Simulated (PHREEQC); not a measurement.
PHREEQC input (ion-association model, wateq4f.dat):

```
SOLUTION 1
  temp 56
  units mmol/kgw
  pH 7 charge
  C(4) 0.045
END
```

Output:

```
Initial solution 1.

-----------------------------Solution composition------------------------------

	Elements           Molality       Moles

	C(4)              4.500e-05   4.500e-05

----------------------------Description of solution----------------------------

                                       pH  =   5.339      Charge balance
                                       pe  =   4.000
                        Activity of water  =   1.000
                 Ionic strength (mol/kgw)  =   4.591e-06
                       Mass of water (kg)  =   1.000e+00
                 Total alkalinity (eq/kg)  =   2.347e-16
                       Total CO2 (mol/kg)  =   4.500e-05
                       Temperature (°C)  =  56.00
                  Electrical balance (eq)  =  -2.347e-16
 Percent error, 100*(Cat-|An|)/(Cat+|An|)  =  -0.00
                               Iterations  =   7
                                  Total H  = 1.110124e+02
                                  Total O  = 5.550631e+01

----------------------------Distribution of species----------------------------

                                               Log       Log       Log    mole V
   Species          Molality    Activity  Molality  Activity     Gamma  cm³/mol

   H+              4.591e-06   4.579e-06    -5.338    -5.339    -0.001      0.00
   OH-             1.636e-08   1.632e-08    -7.786    -7.787    -0.001     (0)
   H2O             5.551e+01   1.000e+00     1.744    -0.000     0.000     18.29
C(4)          4.500e-05
   CO2             4.043e-05   4.043e-05    -4.393    -4.393     0.000     (0)
   HCO3-           4.574e-06   4.562e-06    -5.340    -5.341    -0.001     (0)
   CO3-2           7.061e-11   6.987e-11   -10.151   -10.156    -0.005     (0)
H(0)          2.244e-22
   H2              1.122e-22   1.122e-22   -21.950   -21.950     0.000     (0)
O(0)          7.641e-40
   O2              3.820e-40   3.820e-40   -39.418   -39.418     0.000     (0)

------------------------------Saturation indices-------------------------------

  Phase               SI** log IAP   log K(329 K,   1 atm)

  CO2(g)           -2.64     -4.39   -1.76  CO2
  H2(g)           -18.68    -21.95   -3.27  H2
  H2O(g)           -0.78     -0.00    0.78  H2O
  O2(g)           -36.37    -39.42   -3.05  O2

**For a gas, SI = log10(fugacity). Fugacity = pressure * phi / 1 atm.
  For ideal gases, phi = 1.
```

No solid was allowed to form. Complexes and solids missing from the database can't appear. Away from 25 °C the constants follow the database's enthalpies or fits; those with neither stay at their 25 °C values. Rows of some solids may be left out of the saturation table. The pe isn't typed and stays at its default of 4, so the indices of metals, sulfur and redox gases mean little. Solids whose constants lack an enthalpy keep their 25 °C log K in the table.
